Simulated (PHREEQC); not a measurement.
PHREEQC input (ion-association model, phreeqc.dat):

```
SOLUTION 1
  temp 70
  units mmol/kgw
  pH 7 charge
  Cl 69.38
  Fe(2) 16
  Ca 18
  Mg 0.69
END
```

Output (species under 1e-10 mol/kgw left out):

```
Initial solution 1.

-----------------------------Solution composition------------------------------

	Elements           Molality       Moles

	Ca                1.800e-02   1.800e-02
	Cl                6.938e-02   6.938e-02
	Fe(2)             1.600e-02   1.600e-02
	Mg                6.900e-04   6.900e-04

----------------------------Description of solution----------------------------

                                       pH  =   5.225      Charge balance
                                       pe  =   4.000
    Specific Conductance (µS/cm,  70°C)  = 15228
                        Density (g/cm³)  =   0.98117
                               Volume (L)  =   1.02336
                        Activity of water  =   0.998
                 Ionic strength (mol/kgw)  =   1.030e-01
                       Mass of water (kg)  =   1.000e+00
                 Total alkalinity (eq/kg)  =  -6.138e-18
                       Temperature (°C)  =  70.00
                  Electrical balance (eq)  =   4.048e-16
 Percent error, 100*(Cat-|An|)/(Cat+|An|)  =   0.00
                               Iterations  =   7
                                  Total H  = 1.110124e+02
                                  Total O  = 5.550622e+01

----------------------------Distribution of species----------------------------

                                               Log       Log       Log    mole V
   Species          Molality    Activity  Molality  Activity     Gamma  cm³/mol

   H+              7.348e-06   5.961e-06    -5.134    -5.225    -0.091      0.00
   OH-             3.650e-08   2.706e-08    -7.438    -7.568    -0.130     -3.71
   H2O             5.551e+01   9.982e-01     1.744    -0.001     0.000     18.43
Ca            1.800e-02
   Ca+2            1.800e-02   6.411e-03    -1.745    -2.193    -0.448    -17.54
   CaOH+           2.340e-10   1.782e-10    -9.631    -9.749    -0.118     (0)
Cl            6.938e-02
   Cl-             6.885e-02   5.140e-02    -1.162    -1.289    -0.127     18.17
   FeCl+           5.294e-04   4.031e-04    -3.276    -3.395    -0.118     (0)
Fe(2)         1.600e-02
   Fe+2            1.546e-02   5.681e-03    -1.811    -2.246    -0.435    -19.63
   FeCl+           5.294e-04   4.031e-04    -3.276    -3.395    -0.118     (0)
   FeOH+           7.304e-06   5.587e-06    -5.136    -5.253    -0.116     (0)
   Fe(OH)2         2.332e-10   2.388e-10    -9.632    -9.622     0.010     (0)
Mg            6.900e-04
   Mg+2            6.900e-04   2.570e-04    -3.161    -3.590    -0.429    -22.61
   MgOH+           6.799e-09   5.335e-09    -8.168    -8.273    -0.105     (0)

------------------------------Saturation indices-------------------------------

  Phase               SI** log IAP   log K(343 K,   1 atm)

  H2(g)           -18.63    -21.77   -3.14  H2
  H2O(g)           -0.52     -0.00    0.51  H2O
  O2(g)           -33.14    -36.23   -3.09  O2

**For a gas, SI = log10(fugacity). Fugacity = pressure * phi / 1 atm.
  For ideal gases, phi = 1.
```

Precipitation was switched off in this run. Away from 25 °C the constants follow the database's enthalpies or fits; those with neither stay at their 25 °C values. Rows of some solids may be left out of the saturation table. The pe isn't typed and stays at its default of 4, so the indices of metals, sulfur and redox gases mean little. Solids whose constants lack an enthalpy keep their 25 °C log K in the table.
